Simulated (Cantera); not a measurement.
Predominance diagram of Fe at 1350 K against the partial pressures of O₂ and SO₂ (log10, bar). Cantera with NASA thermochemical tables; ideal gases at 1 bar, condensed phases pure. Candidates: Fe(γ), FeO(s), FeS(s), Fe₂O₃(s), Fe₃O₄(s). Only these pure phases compete in this equilibrium. FeO, FeS: taken at fixed stoichiometry.

Q: Which phase is stable at these pairs, and which metal-bearing vapour leads over it? (-8.3, -10); (-3.6, -3.8); (-7.1, -3.8); (-9.5, -9.2); (-2.4, -2.3); (-6, -2.3); (-9.5, -3.1)

A: 
| log p(O₂) | log p(SO₂) | phase | chief vapour | log p (bar) |
|---|---|---|---|---|
| -8.3 | -10 | Fe₃O₄(s) | Fe | -11.7 |
| -3.6 | -3.8 | Fe₂O₃(s) | FeO | -12.7 |
| -7.1 | -3.8 | Fe₃O₄(s) | FeO | -12.1 |
| -9.5 | -9.2 | Fe₃O₄(s) | Fe | -10.9 |
| -2.4 | -2.3 | Fe₂O₃(s) | FeO | -13.0 |
| -6 | -2.3 | Fe₃O₄(s) | FeO | -12.2 |
| -9.5 | -3.1 | Fe₃O₄(s) | Fe | -10.9 |
